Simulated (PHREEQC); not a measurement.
0.1 mol of Hematite (Fe2O3) is brought to equilibrium with 1 kg of water holding 3.3 mmol/kgw NaOH, with rising amounts of Li2CO3, at 25 °C. Oxygen alone is held at its pressure in air (log pO2 = -0.68). The system is closed to CO2. Names ending in (a), (am) or -a are amorphous solids. Solids allowed: Hematite, Fe(OH)3(a). Others were left out.

Base run: PHREEQC, ion-association model, phreeqc.dat. Each further column changes one thing. The table gives pH.

| Li2CO3 added (mol) | base | temperature from 25 to 20 °C |
|---|---|---|
| 0 | 11.49 | 11.66 |
| 0.000417 | 11.48 | 11.65 |
| 0.000833 | 11.48 | 11.65 |
| 0.00125 | 11.48 | 11.65 |
| 0.00167 | 11.48 | 11.65 |
| 0.00208 | 11.48 | 11.65 |
| 0.00292 | 11.48 | 11.65 |
| 0.00333 | 11.48 | 11.65 |
| 0.00375 | 11.48 | 11.65 |
| 0.00417 | 11.48 | 11.65 |
| 0.00458 | 11.48 | 11.65 |
| 0.005 | 11.48 | 11.65 |
